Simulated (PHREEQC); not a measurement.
Make-up at 25 °C: 0.0039 mol NH4HS, 0.15 mol NaCl and 0.0054 mol NaAsO2 per kg of water. Closed to the air; pH follows from the charge balance.

Computed with PHREEQC (ion-association model, wateq4f.dat).

```
quantity               before     after
-------------------  --------  --------
pH                      10.24     10.32
NH3 (mol/kgw)         0.00344   0.00351
NH4+ (mol/kgw)       0.000461  0.000388
HS- (mol/kgw)        0.000426  0.000393
H2S (mol/kgw)         1.51e-7   1.15e-7
SI of Halite (NaCl)     -3.47     -3.47
```

Q: What was changed between the two runs?
(A) NaAsO2 from 0.0054 to 0.0081 mol/kgw
(B) temperature from 25 to 85 °C
(C) diluted 5-fold with water
(D) NaAsO2 replaced by NaOH at the same molality

A: A, NaAsO2 from 0.0054 to 0.0081 mol/kgw

Precipitation was switched off in this run.
